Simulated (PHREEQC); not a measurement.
PHREEQC input (ion-association model, phreeqc.dat):

```
SOLUTION 1
  temp 35
  units mol/kgw
  pH 7 charge
  S(6) 0.053
  N(5) 0.165
  Al 0.055
  C(4) 8.8e-05
END
```

Output (species under 1e-12 mol/kgw left out):

```
Initial solution 1.

-----------------------------Solution composition------------------------------

	Elements           Molality       Moles

	Al                5.500e-02   5.500e-02
	C(4)              8.800e-05   8.800e-05
	N(5)              1.650e-01   1.650e-01
	S(6)              5.300e-02   5.300e-02

----------------------------Description of solution----------------------------

                                       pH  =   1.167      Charge balance
                                       pe  =   4.000
    Specific Conductance (µS/cm,  35°C)  = 44047
                        Density (g/cm³)  =   1.00604
                               Volume (L)  =   1.01081
                        Activity of water  =   0.994
                 Ionic strength (mol/kgw)  =   2.890e-01
                       Mass of water (kg)  =   1.000e+00
                 Total alkalinity (eq/kg)  =  -1.060e-01
                       Total CO2 (mol/kg)  =   8.800e-05
                       Temperature (°C)  =  35.00
                  Electrical balance (eq)  =   2.192e-13
 Percent error, 100*(Cat-|An|)/(Cat+|An|)  =   0.00
                               Iterations  =  12
                                  Total H  = 1.111184e+02
                                  Total O  = 5.621340e+01

----------------------------Distribution of species----------------------------

                                               Log       Log       Log    mole V
   Species          Molality    Activity  Molality  Activity     Gamma  cm³/mol

   H+              8.724e-02   6.812e-02    -1.059    -1.167    -0.107      0.00
   H2O             5.551e+01   9.944e-01     1.744    -0.002     0.000     18.12
Al            5.500e-02
   Al+3            2.815e-02   3.036e-03    -1.550    -2.518    -0.967    -41.21
   AlSO4+          2.509e-02   1.755e-02    -1.600    -1.756    -0.155     (0)
   Al(SO4)2-       1.339e-03   9.365e-04    -2.873    -3.028    -0.155     (0)
   AlHSO4+2        4.125e-04   1.173e-04    -3.385    -3.931    -0.546     (0)
   AlOH+2          3.094e-06   8.325e-07    -5.510    -6.080    -0.570    -27.13
   Al(OH)2+        3.008e-10   2.167e-10    -9.522    -9.664    -0.143     (0)
C(4)          8.800e-05
   CO2             8.800e-05   9.405e-05    -4.056    -4.027     0.029     34.92
   HCO3-           9.333e-10   6.722e-10    -9.030    -9.173    -0.143     26.38
   (CO2)2          2.075e-10   2.218e-10    -9.683    -9.654     0.029     69.83
N(5)          1.650e-01
   NO3-            1.650e-01   1.085e-01    -0.783    -0.965    -0.182     30.82
S(6)          5.300e-02
   AlSO4+          2.509e-02   1.755e-02    -1.600    -1.756    -0.155     (0)
   HSO4-           1.835e-02   1.340e-02    -1.736    -1.873    -0.137     41.31
   SO4-2           6.467e-03   1.613e-03    -2.189    -2.792    -0.603     17.58
   Al(SO4)2-       1.339e-03   9.365e-04    -2.873    -3.028    -0.155     (0)
   AlHSO4+2        4.125e-04   1.173e-04    -3.385    -3.931    -0.546     (0)

------------------------------Saturation indices-------------------------------

  Phase               SI** log IAP   log K(308 K,   1 atm)

  Al(OH)3(a)       -9.19      0.98   10.17  Al(OH)3
  CO2(g)           -2.45     -4.03   -1.58  CO2
  Gibbsite         -6.59      0.98    7.57  Al(OH)3
  H2(g)           -10.40    -13.53   -3.12  H2
  H2O(g)           -1.26     -0.00    1.26  H2O
  O2(g)           -59.25    -62.21   -2.96  O2

**For a gas, SI = log10(fugacity). Fugacity = pressure * phi / 1 atm.
  For ideal gases, phi = 1.
```

No solid was allowed to form. Complexes and solids missing from the database can't appear. Rows of some solids may be left out of the saturation table. The pe isn't typed and stays at its default of 4, so the indices of metals, sulfur and redox gases mean little. The printed conductance leaves out ions that have no diffusion coefficient in the database. Solids whose constants lack an enthalpy keep their 25 °C log K in the table.
